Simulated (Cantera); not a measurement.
Charge: 1 mol PbO, 0.61 mol CH4, 12 mol N2, 0.75 mol CO, equilibrated at 93000 Pa.

Cantera equilibrium calculation (NASA polynomials, part measured and part estimated; ideal gas, pure solids and liquids). Candidate condensed phases: C, C6H6, C7H8, C8H18, H2O, Pb, PbO, PbO2, Pb3O4; 139 gas species. Gases not in the tables: (PbO)n polymers. Kinetics and transport are ignored. All values below are at 2048 K.

Base state: N2 0.770, CO 0.0816, Pb 0.0640, H2 0.0587, H2O 0.0193, CO2 0.00563, H 0.000563, PbO 0.000113 (mole fractions); condensed: gas only.

**Question.** What changes in the equilibrium state with this change: CH4 from 0.61 to 0.78 mol?

**Answer.** 
```json
[
 {"species": "N2", "before": "0.770", "after": "0.746"},
 {"species": "CO", "before": "0.0816", "after": "0.0925"},
 {"species": "H2", "before": "0.0587", "after": "0.0855"},
 {"species": "H2O", "before": "0.0193", "after": "0.0111"},
 {"species": "Pb", "before": "0.0640", "after": "0.0621"},
 {"species": "PbO", "before": "0.000113", "after": "4.35e-5"},
 {"species": "CO2", "before": "0.00563", "after": "0.00252"},
 {"species": "OH", "before": "2.01e-5", "after": "9.59e-6"},
 {"species": "H", "before": "0.000563", "after": "0.000679"},
 {"species": "Pb2", "before": "1.69e-5", "after": "1.59e-5"}
]
```
